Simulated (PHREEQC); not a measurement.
PHREEQC input (ion-association model, phreeqc.dat):

```
SOLUTION 1
  temp 45
  units mg/L
  pH 2.72
  pe 9.7
  Na 13.5
  K 14.5
  Ca 94.1
  Mg 30.8
  Cl 34
  S(6) 539 as SO4
  Zn 2.67
  B 2.59
  Li 0.0267
END
```

Output:

```
Initial solution 1.

-----------------------------Solution composition------------------------------

	Elements           Molality       Moles

	B                 2.398e-04   2.398e-04
	Ca                2.350e-03   2.350e-03
	Cl                9.597e-04   9.597e-04
	K                 3.711e-04   3.711e-04
	Li                3.851e-06   3.851e-06
	Mg                1.268e-03   1.268e-03
	Na                5.876e-04   5.876e-04
	S(6)              5.615e-03   5.615e-03
	Zn                4.087e-05   4.087e-05

----------------------------Description of solution----------------------------

                                       pH  =   2.720
                                       pe  =   9.700
    Specific Conductance (µS/cm,  45°C)  = 2402
                        Density (g/cm³)  =   0.99087
                               Volume (L)  =   1.00997
                        Activity of water  =   1.000
                 Ionic strength (mol/kgw)  =   1.542e-02
                       Mass of water (kg)  =   1.000e+00
                 Total alkalinity (eq/kg)  =  -2.918e-03
                       Temperature (°C)  =  45.00
                  Electrical balance (eq)  =  -9.925e-04
 Percent error, 100*(Cat-|An|)/(Cat+|An|)  =  -5.56
                               Iterations  =   4
                                  Total H  = 1.110161e+02
                                  Total O  = 5.552940e+01

----------------------------Distribution of species----------------------------

                                               Log       Log       Log    mole V
   Species          Molality    Activity  Molality  Activity     Gamma  cm³/mol

   H+              2.128e-03   1.905e-03    -2.672    -2.720    -0.048      0.00
   OH-             2.416e-11   2.117e-11   -10.617   -10.674    -0.057     -3.65
   H2O             5.551e+01   9.998e-01     1.744    -0.000     0.000     18.19
B             2.398e-04
   H3BO3           2.398e-04   2.406e-04    -3.620    -3.619     0.002     40.43
   H2BO3-          1.164e-10   1.023e-10    -9.934    -9.990    -0.056     (0)
Ca            2.350e-03
   Ca+2            1.817e-03   1.106e-03    -2.741    -2.956    -0.215    -17.81
   CaSO4           5.224e-04   5.243e-04    -3.282    -3.280     0.002      8.08
   CaHSO4+         1.037e-05   9.118e-06    -4.984    -5.040    -0.056     (0)
   CaOH+           1.096e-13   9.633e-14   -12.960   -13.016    -0.056     (0)
Cl            9.597e-04
   Cl-             9.596e-04   8.418e-04    -3.018    -3.075    -0.057     18.38
   ZnCl+           1.048e-07   9.202e-08    -6.980    -7.036    -0.056      1.36
   ZnCl2           8.715e-11   8.746e-11   -10.060   -10.058     0.002     71.65
   ZnOHCl          2.590e-13   2.599e-13   -12.587   -12.585     0.002     (0)
   ZnCl3-          1.053e-13   9.243e-14   -12.978   -13.034    -0.056     18.28
   ZnCl4-2         7.473e-17   4.524e-17   -16.126   -16.344    -0.218    147.33
H(0)          1.692e-28
   H2              8.461e-29   8.491e-29   -28.073   -28.071     0.002     28.59
K             3.711e-04
   K+              3.630e-04   3.182e-04    -3.440    -3.497    -0.057      9.59
   KSO4-           8.126e-06   7.180e-06    -5.090    -5.144    -0.054     34.44
Li            3.851e-06
   Li+             3.812e-06   3.376e-06    -5.419    -5.472    -0.053     -1.79
   LiSO4-          3.869e-08   3.413e-08    -7.412    -7.467    -0.054     (0)
Mg            1.268e-03
   Mg+2            8.238e-04   5.065e-04    -3.084    -3.295    -0.211    -22.24
   MgSO4           4.440e-04   4.456e-04    -3.353    -3.351     0.002      6.42
   MgOH+           5.907e-12   5.242e-12   -11.229   -11.280    -0.052     (0)
Na            5.876e-04
   Na+             5.801e-04   5.111e-04    -3.237    -3.292    -0.055     -0.54
   NaSO4-          7.560e-06   6.680e-06    -5.121    -5.175    -0.054     13.55
   NaOH            1.078e-24   1.082e-24   -23.967   -23.966     0.002     (0)
O(0)          1.289e-30
   O2              6.443e-31   6.466e-31   -30.191   -30.189     0.002     31.67
S(6)          5.615e-03
   SO4-2           3.831e-03   2.316e-03    -2.417    -2.635    -0.219     16.39
   HSO4-           7.799e-04   6.855e-04    -3.108    -3.164    -0.056     41.26
   CaSO4           5.224e-04   5.243e-04    -3.282    -3.280     0.002      8.08
   MgSO4           4.440e-04   4.456e-04    -3.353    -3.351     0.002      6.42
   ZnSO4           1.111e-05   1.115e-05    -4.954    -4.953     0.002     19.23
   CaHSO4+         1.037e-05   9.118e-06    -4.984    -5.040    -0.056     (0)
   KSO4-           8.126e-06   7.180e-06    -5.090    -5.144    -0.054     34.44
   NaSO4-          7.560e-06   6.680e-06    -5.121    -5.175    -0.054     13.55
   Zn(SO4)2-2      3.042e-07   1.816e-07    -6.517    -6.741    -0.224      0.40
   LiSO4-          3.869e-08   3.413e-08    -7.412    -7.467    -0.054     (0)
Zn            4.087e-05
   Zn+2            2.936e-05   1.777e-05    -4.532    -4.750    -0.218    -26.27
   ZnSO4           1.111e-05   1.115e-05    -4.954    -4.953     0.002     19.23
   Zn(SO4)2-2      3.042e-07   1.816e-07    -6.517    -6.741    -0.224      0.40
   ZnCl+           1.048e-07   9.202e-08    -6.980    -7.036    -0.056      1.36
   ZnCl2           8.715e-11   8.746e-11   -10.060   -10.058     0.002     71.65
   ZnOH+           4.821e-11   4.237e-11   -10.317   -10.373    -0.056     (0)
   ZnOHCl          2.590e-13   2.599e-13   -12.587   -12.585     0.002     (0)
   ZnCl3-          1.053e-13   9.243e-14   -12.978   -13.034    -0.056     18.28
   ZnCl4-2         7.473e-17   4.524e-17   -16.126   -16.344    -0.218    147.33
   Zn(OH)2         6.138e-17   6.160e-17   -16.212   -16.210     0.002     (0)
   Zn(OH)3-        1.163e-25   1.022e-25   -24.935   -24.991    -0.056     (0)
   Zn(OH)4-2       1.424e-35   8.499e-36   -34.847   -35.071    -0.224     (0)

------------------------------Saturation indices-------------------------------

  Phase               SI** log IAP   log K(318 K,   1 atm)

  Gypsum           -0.98     -5.59   -4.61  CaSO4:2H2O
  H2(g)           -24.94    -28.07   -3.13  H2
  H2O(g)           -1.03     -0.00    1.03  H2O
  Halite           -7.95     -6.37    1.59  NaCl
  O2(g)           -27.18    -30.19   -3.01  O2
  Sylvite          -7.57     -6.57    0.99  KCl
  Zn(OH)2(e)      -10.81      0.69   11.50  Zn(OH)2

**For a gas, SI = log10(fugacity). Fugacity = pressure * phi / 1 atm.
  For ideal gases, phi = 1.
```

No solid was allowed to form. Away from 25 °C the constants follow the database's enthalpies or fits; those with neither stay at their 25 °C values. Rows of some solids may be left out of the saturation table. Solids whose constants lack an enthalpy keep their 25 °C log K in the table.
